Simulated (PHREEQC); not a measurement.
Part of a PHREEQC output (ion-association model, wateq4f.dat) (species under 1e-09 mol/kgw left out):

```
Initial solution 1.

-----------------------------Solution composition------------------------------

	Elements           Molality       Moles

	Br                2.000e-02   2.000e-02
	Cl                8.000e-03   8.000e-03
	Mn(2)             3.000e-02   3.000e-02
	Ni                4.000e-03   4.000e-03
	S(6)              3.000e-02   3.000e-02

----------------------------Description of solution----------------------------

                                       pH  =   1.970      Charge balance
                                       pe  =   4.000
                        Activity of water  =   0.998
                 Ionic strength (mol/kgw)  =   1.015e-01
                       Mass of water (kg)  =   1.000e+00
                 Total alkalinity (eq/kg)  =  -2.000e-02
                       Temperature (°C)  =  25.00
                  Electrical balance (eq)  =   5.863e-12
 Percent error, 100*(Cat-|An|)/(Cat+|An|)  =   0.00
                               Iterations  =   9
                                  Total H  = 1.110324e+02
                                  Total O  = 5.562622e+01

----------------------------Distribution of species----------------------------

                                               Log       Log       Log    mole V
   Species          Molality    Activity  Molality  Activity     Gamma  cm³/mol

   H+              1.300e-02   1.072e-02    -1.886    -1.970    -0.084      0.00
   H2O             5.551e+01   9.984e-01     1.744    -0.001     0.000     18.07
Br            2.000e-02
   Br-             1.993e-02   1.556e-02    -1.700    -1.808    -0.108     (0)
   NiBr+           6.684e-05   5.216e-05    -4.175    -4.283    -0.108     (0)
Cl            8.000e-03
   Cl-             7.711e-03   5.885e-03    -2.113    -2.230    -0.117     (0)
   MnCl+           2.670e-04   2.088e-04    -3.574    -3.680    -0.107     (0)
   NiCl+           2.008e-05   1.567e-05    -4.697    -4.805    -0.108     (0)
   MnCl2           5.240e-07   5.364e-07    -6.281    -6.270     0.010     (0)
   NiCl2           3.271e-07   3.349e-07    -6.485    -6.475     0.010     (0)
   MnCl3-          1.111e-09   8.694e-10    -8.954    -9.061    -0.107     (0)
Mn(2)         3.000e-02
   Mn+2            2.184e-02   8.711e-03    -1.661    -2.060    -0.399     (0)
   MnSO4           7.888e-03   8.074e-03    -2.103    -2.093     0.010     (0)
   MnCl+           2.670e-04   2.088e-04    -3.574    -3.680    -0.107     (0)
   MnCl2           5.240e-07   5.364e-07    -6.281    -6.270     0.010     (0)
   MnCl3-          1.111e-09   8.694e-10    -8.954    -9.061    -0.107     (0)
Ni            4.000e-03
   Ni+2            2.859e-03   1.060e-03    -2.544    -2.975    -0.431     (0)
   NiSO4           1.053e-03   1.078e-03    -2.978    -2.968     0.010     (0)
   NiBr+           6.684e-05   5.216e-05    -4.175    -4.283    -0.108     (0)
   NiCl+           2.008e-05   1.567e-05    -4.697    -4.805    -0.108     (0)
   Ni(SO4)2-2      8.134e-07   3.016e-07    -6.090    -6.521    -0.431     (0)
   NiCl2           3.271e-07   3.349e-07    -6.485    -6.475     0.010     (0)
S(6)          3.000e-02
   SO4-2           1.405e-02   5.212e-03    -1.852    -2.283    -0.431     (0)
   MnSO4           7.888e-03   8.074e-03    -2.103    -2.093     0.010     (0)
   HSO4-           7.005e-03   5.431e-03    -2.155    -2.265    -0.110     (0)
   NiSO4           1.053e-03   1.078e-03    -2.978    -2.968     0.010     (0)
   Ni(SO4)2-2      8.134e-07   3.016e-07    -6.090    -6.521    -0.431     (0)

------------------------------Saturation indices-------------------------------

  Phase               SI** log IAP   log K(298 K,   1 atm)

  Birnessite      -29.78     13.82   43.60  MnO2
  Bunsenite       -11.49      0.96   12.45  NiO
  H2(g)           -11.94    -15.09   -3.15  H2
  H2O(g)           -1.51     -0.00    1.51  H2O
  Hausmannite     -43.45     17.58   61.03  Mn3O4
  Manganite       -17.49      7.85   25.34  MnOOH
  MnCl2:4H2O       -9.23     -6.52    2.71  MnCl2:4H2O
  MnSO4            -7.01     -4.34    2.67  MnSO4
  Morenosite       -2.90     -5.26   -2.36  NiSO4:7H2O
  Ni(OH)2          -9.84      0.96   10.80  Ni(OH)2
  Ni4(OH)6SO4     -34.37     -2.37   32.00  Ni4(OH)6SO4
  Nsutite         -28.75     13.82   42.56  MnO2
  O2(g)           -59.31    -62.20   -2.89  O2
  Pyrochroite     -13.32      1.88   15.20  Mn(OH)2
  Pyrolusite      -27.56     13.82   41.38  MnO2
  Retgersite       -3.22     -5.26   -2.04  NiSO4:6H2O

**For a gas, SI = log10(fugacity). Fugacity = pressure * phi / 1 atm.
  For ideal gases, phi = 1.
```

Question: What share of the Ni does its main species hold, and what mean charge does dissolved Ni carry?

Answer: Ni+2 holds 71 % of the Ni; over all its species the charge per Ni is 1.45.

This is a speciation only: nothing precipitates in the calculation. Complexes and solids missing from the database can't appear. Rows of some solids may be left out of the saturation table. The pe isn't typed and stays at its default of 4, so the indices of metals, sulfur and redox gases mean little.
